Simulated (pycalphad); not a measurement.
CALPHAD calculation (pycalphad, COST 507 light-alloy database (1999)), 1 atm. The database dates from 1999; later assessments differ in places, in temperatures and in the compounds included. Phase fractions are per mole of atoms.

Give the equilibrium state of Mg-0.66Cu-8.76Si (at.%) at 890 K.

hcp, fraction 0.517, with 0.01 Cu, <0.01 Si at.%; MG2SI, fraction 0.252, with no Cu, 33.3 Si at.%; liquid, fraction 0.230, with 2.8 Cu, 1.5 Si at.%.

Give the equilibrium state of Mg-0.66Cu-8.76Si (at.%) at 690 K.


```
T = 690.00 K, P = 101325 Pa, N = 1 mol of atoms
G = -31861 J/mol, H = 4382 J/mol, S = 52.53 J/(mol K)  (SER reference)
chemical potentials (J/mol): Mg -27447, Cu -54968, Si -75757
phase             fraction      x(Mg)      x(Cu)      x(Si)
HCP_A3              0.7179     0.9998   0.000213   2.61e-07
MG2SI               0.2628     0.6667       none     0.3333
CUMG2               0.0193     0.6667     0.3333       none
```

Database names, with the compositions (at.%) that they take in these runs: MG2SI: Mg 67 Si 33; CUMG2: Mg 67 Cu 33. HCP_A3 is hcp. An entry "none" or "no" means that the model of the phase leaves that element out.
